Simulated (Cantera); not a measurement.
Premixed flame

A freely propagating, adiabatic, planar premixed flame of C₂H₄ : O₂ : N₂ = 1 : 2.5 : 10.5 (molar parts), equivalence ratio 1.2, unburnt at 425 K and 5780 Torr; multicomponent+Soret transport, grid criteria slope 0.08 and curve 0.16, no radiation.

Computed with Cantera and GRI-Mech 3.0 (53 species, 325 reactions). GRI-Mech 3.0 was tuned for natural gas; its chemistry of ethylene as a main component is partial and can be far from experiment. Burning velocities carry a grid error of a few per cent, more on coarse grids.

```json
[
 {"z (mm)": "-0.128", "T (K)": "425", "u (m/s)": "0.851", "x C₂H₄": "0.0714", "x O₂": "0.178", "x HO₂": "1.61e-7", "x H₂": "0.000422", "x HCO": "<1e-8", "x HCN": "<1e-8"},
 {"z (mm)": "-0.0854", "T (K)": "426", "u (m/s)": "0.854", "x C₂H₄": "0.0713", "x O₂": "0.178", "x HO₂": "1.61e-6", "x H₂": "0.00127", "x HCO": "<1e-8", "x HCN": "<1e-8"},
 {"z (mm)": "-0.0640", "T (K)": "430", "u (m/s)": "0.863", "x C₂H₄": "0.0713", "x O₂": "0.178", "x HO₂": "5.98e-6", "x H₂": "0.00226", "x HCO": "<1e-8", "x HCN": "<1e-8"},
 {"z (mm)": "-0.0427", "T (K)": "465", "u (m/s)": "0.936", "x C₂H₄": "0.0706", "x O₂": "0.175", "x HO₂": "5.60e-5", "x H₂": "0.00468", "x HCO": "<1e-8", "x HCN": "4.51e-8"},
 {"z (mm)": "-0.0213", "T (K)": "813", "u (m/s)": "1.66", "x C₂H₄": "0.0586", "x O₂": "0.147", "x HO₂": "0.000799", "x H₂": "0.0108", "x HCO": "1.09e-6", "x HCN": "8.84e-7"},
 {"z (mm)": "-0.0107", "T (K)": "1258", "u (m/s)": "2.62", "x C₂H₄": "0.0356", "x O₂": "0.106", "x HO₂": "0.00104", "x H₂": "0.0158", "x HCO": "3.37e-5", "x HCN": "2.71e-6"},
 {"z (mm)": "0", "T (K)": "1685", "u (m/s)": "3.56", "x C₂H₄": "0.0113", "x O₂": "0.0619", "x HO₂": "0.000407", "x H₂": "0.0196", "x HCO": "7.83e-5", "x HCN": "6.39e-6"},
 {"z (mm)": "0.0107", "T (K)": "1942", "u (m/s)": "4.13", "x C₂H₄": "0.00151", "x O₂": "0.0329", "x HO₂": "8.55e-5", "x H₂": "0.0192", "x HCO": "4.21e-5", "x HCN": "1.10e-5"},
 {"z (mm)": "0.0213", "T (K)": "2060", "u (m/s)": "4.37", "x C₂H₄": "8.83e-5", "x O₂": "0.0179", "x HO₂": "2.84e-5", "x H₂": "0.0172", "x HCO": "1.32e-5", "x HCN": "1.07e-5"},
 {"z (mm)": "0.0427", "T (K)": "2147", "u (m/s)": "4.53", "x C₂H₄": "1.22e-7", "x O₂": "0.00783", "x HO₂": "1.09e-5", "x H₂": "0.0159", "x HCO": "9.22e-7", "x HCN": "3.81e-6"},
 {"z (mm)": "0.0854", "T (K)": "2224", "u (m/s)": "4.66", "x C₂H₄": "<1e-8", "x O₂": "0.00376", "x HO₂": "5.02e-6", "x H₂": "0.0163", "x HCO": "4.42e-7", "x HCN": "4.80e-7"},
 {"z (mm)": "0.171", "T (K)": "2286", "u (m/s)": "4.77", "x C₂H₄": "<1e-8", "x O₂": "0.00181", "x HO₂": "2.16e-6", "x H₂": "0.0158", "x HCO": "2.56e-7", "x HCN": "3.18e-8"},
 {"z (mm)": "0.342", "T (K)": "2325", "u (m/s)": "4.84", "x C₂H₄": "<1e-8", "x O₂": "0.000723", "x HO₂": "7.28e-7", "x H₂": "0.0153", "x HCO": "1.41e-7", "x HCN": "<1e-8"}
]
```
x: mole fraction of selected species; z is measured from the peak of heat release.

```yaml
laminar_burning_velocity: 85.0 cm/s
thermal_thickness: 0.0427 mm
peak x(HO₂): 0.00109
peak x(H₂): 0.0199
peak x(HCO): 7.99e-5
peak x(HCN): 1.17e-5
```
